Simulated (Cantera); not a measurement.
Input (Python, Cantera) and output of one run.

```python
import numpy as np
import cantera as ct

gas_names = [...]  # 151 gases of nasa_gas.yaml made of C, H, N, O, Si
cond_names = """
    C(gr) C6H6(L) C7H8(L) C8H18(L),n-octa H2O(s) H2O(L) Si(cr) Si(L) SiC(b) SiO2(Lqz) SiO2(hqz) SiO2(L)
    Si2N2O(s) Si3N4(a)
""".split()


# ... load() reads the species with a 1 bar reference pressure and builds the phases ...
atoms = {
    'HMDSO': {'Si': 2, 'C': 6, 'H': 18, 'O': 1},
    'N2O': {'N': 2, 'O': 1},
    'H2': {'H': 2},
}
top_T = {'C(gr)': 4500, 'SiC(b)': 3050, 'Si2N2O(s)': 2100, 'Si3N4(a)': 2400}  # K; cautious upper limits of use, not melting points


# ... equilibrate(T, P, feed) seeds the gas with the atoms and calls Mixture.equilibrate('TP', solver="vcs", rtol=1e-11, max_steps=5000) ...
results = []
feed = {'HMDSO': 1, 'N2O': 2.5, 'H2': 0.46}  # mol
for P in [5, 26, 140, 710, 3700, 19000, 100000]:
    for T in [1573, 1598, 1623, 1648, 1673, 1698, 1723, 1748, 1773, 1798, 1823]:
        mix = equilibrate(T, P, feed)
        results.append((T, P, feed, dict(zip(mix.species_names, mix.species_moles))))

for T, P, feed, n in results:
    print(f"{T:7g} {P:10.4g}  " + (" + ".join(c for c in cond_names if n.get(c, 0) > 1e-12) or "gas only"))
```

It prints:

```
   1573          5  C(gr) + SiC(b)
   1598          5  C(gr) + SiC(b)
   1623          5  C(gr) + SiC(b)
   1648          5  C(gr) + SiC(b)
   1673          5  C(gr) + SiC(b)
   1698          5  C(gr) + SiC(b)
   1723          5  C(gr) + SiC(b)
   1748          5  C(gr) + SiC(b)
   1773          5  C(gr) + SiC(b)
   1798          5  C(gr) + SiC(b)
   1823          5  C(gr) + SiC(b)
   1573         26  C(gr) + SiC(b)
   1598         26  C(gr) + SiC(b)
   1623         26  C(gr) + SiC(b)
   1648         26  C(gr) + SiC(b)
   1673         26  C(gr) + SiC(b)
   1698         26  C(gr) + SiC(b)
   1723         26  C(gr) + SiC(b)
   1748         26  C(gr) + SiC(b)
   1773         26  C(gr) + SiC(b)
   1798         26  C(gr) + SiC(b)
   1823         26  C(gr) + SiC(b)
   1573        140  C(gr) + SiC(b)
   1598        140  C(gr) + SiC(b)
   1623        140  C(gr) + SiC(b)
   1648        140  C(gr) + SiC(b)
   1673        140  C(gr) + SiC(b)
   1698        140  C(gr) + SiC(b)
   1723        140  C(gr) + SiC(b)
   1748        140  C(gr) + SiC(b)
   1773        140  C(gr) + SiC(b)
   1798        140  C(gr) + SiC(b)
   1823        140  C(gr) + SiC(b)
   1573        710  C(gr) + SiC(b)
   1598        710  C(gr) + SiC(b)
   1623        710  C(gr) + SiC(b)
   1648        710  C(gr) + SiC(b)
   1673        710  C(gr) + SiC(b)
   1698        710  C(gr) + SiC(b)
   1723        710  C(gr) + SiC(b)
   1748        710  C(gr) + SiC(b)
   1773        710  C(gr) + SiC(b)
   1798        710  C(gr) + SiC(b)
   1823        710  C(gr) + SiC(b)
   1573       3700  C(gr) + SiC(b) + Si2N2O(s)
   1598       3700  C(gr) + SiC(b)
   1623       3700  C(gr) + SiC(b)
   1648       3700  C(gr) + SiC(b)
   1673       3700  C(gr) + SiC(b)
   1698       3700  C(gr) + SiC(b)
   1723       3700  C(gr) + SiC(b)
   1748       3700  C(gr) + SiC(b)
   1773       3700  C(gr) + SiC(b)
   1798       3700  C(gr) + SiC(b)
   1823       3700  C(gr) + SiC(b)
   1573    1.9e+04  C(gr) + Si2N2O(s)
   1598    1.9e+04  C(gr) + Si2N2O(s)
   1623    1.9e+04  C(gr) + Si2N2O(s)
   1648    1.9e+04  C(gr) + Si2N2O(s)
   1673    1.9e+04  C(gr) + Si2N2O(s)
   1698    1.9e+04  C(gr) + SiC(b)
   1723    1.9e+04  C(gr) + SiC(b)
   1748    1.9e+04  C(gr) + SiC(b)
   1773    1.9e+04  C(gr) + SiC(b)
   1798    1.9e+04  C(gr) + SiC(b)
   1823    1.9e+04  C(gr) + SiC(b)
   1573      1e+05  C(gr) + Si2N2O(s)
   1598      1e+05  C(gr) + Si2N2O(s)
   1623      1e+05  C(gr) + Si2N2O(s)
   1648      1e+05  C(gr) + Si2N2O(s)
   1673      1e+05  C(gr) + Si2N2O(s)
   1698      1e+05  C(gr) + Si2N2O(s)
   1723      1e+05  C(gr) + Si2N2O(s)
   1748      1e+05  C(gr) + Si2N2O(s)
   1773      1e+05  C(gr) + Si2N2O(s)
   1798      1e+05  C(gr) + SiC(b) + Si2N2O(s)
   1823      1e+05  C(gr) + SiC(b)
```

Method: chemical equilibrium by Gibbs-energy minimisation in Cantera with the NASA 1993 tables (ideal gas, pure condensed phases). The feed counts by its element totals alone. Mutual solubility and eutectic melting of coexisting phases are not modelled.
